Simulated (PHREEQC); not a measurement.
PHREEQC input (ion-association model, phreeqc.dat):

```
SOLUTION 1
  temp 20
  units mmol/kgw
  pH 7 charge
  F 53.5
  N(-3) 22
END
```

Output:

```
Initial solution 1.

-----------------------------Solution composition------------------------------

	Elements           Molality       Moles

	F                 5.350e-02   5.350e-02
	N(-3)             2.200e-02   2.200e-02

----------------------------Description of solution----------------------------

                                       pH  =   2.946      Charge balance
                                       pe  =   4.000
    Specific Conductance (µS/cm,  20°C)  = 2603
                        Density (g/cm³)  =   0.99889
                               Volume (L)  =   1.00256
                        Activity of water  =   0.999
                 Ionic strength (mol/kgw)  =   2.328e-02
                       Mass of water (kg)  =   1.000e+00
                 Total alkalinity (eq/kg)  =  -3.150e-02
                       Temperature (°C)  =  20.00
                  Electrical balance (eq)  =   2.003e-12
 Percent error, 100*(Cat-|An|)/(Cat+|An|)  =   0.00
                               Iterations  =   7
                                  Total H  = 1.111319e+02
                                  Total O  = 5.550622e+01

----------------------------Distribution of species----------------------------

                                               Log       Log       Log    mole V
   Species          Molality    Activity  Molality  Activity     Gamma  cm³/mol

   H+              1.280e-03   1.133e-03    -2.893    -2.946    -0.053      0.00
   OH-             7.021e-12   6.036e-12   -11.154   -11.219    -0.066     -4.20
   H2O             5.551e+01   9.987e-01     1.744    -0.001     0.000     18.05
F             5.350e-02
   HF              2.804e-02   2.819e-02    -1.552    -1.550     0.002     12.26
   F-              2.110e-02   1.814e-02    -1.676    -1.741    -0.066     -1.28
   HF2-            2.178e-03   1.882e-03    -2.662    -2.725    -0.063     21.92
H(0)          1.901e-17
   H2              9.505e-18   9.556e-18   -17.022   -17.020     0.002     28.61
N(-3)         2.200e-02
   NH4+            2.200e-02   1.879e-02    -1.658    -1.726    -0.069     17.89
   NH3             6.562e-09   6.597e-09    -8.183    -8.181     0.002     24.19
O(0)          0.000e+00
   O2              0.000e+00   0.000e+00   -59.985   -59.983     0.002     29.98

------------------------------Saturation indices-------------------------------

  Phase               SI** log IAP   log K(293 K,   1 atm)

  H2(g)           -13.93    -17.02   -3.09  H2
  H2O(g)           -1.63     -0.00    1.63  H2O
  NH3(g)          -10.08     -8.18    1.90  NH3
  O2(g)           -57.13    -59.98   -2.85  O2

**For a gas, SI = log10(fugacity). Fugacity = pressure * phi / 1 atm.
  For ideal gases, phi = 1.
```

This is a speciation only: nothing precipitates in the calculation. Rows of some solids may be left out of the saturation table. The pe isn't typed and stays at its default of 4, so the indices of metals, sulfur and redox gases mean little. The printed conductance leaves out ions that have no diffusion coefficient in the database.
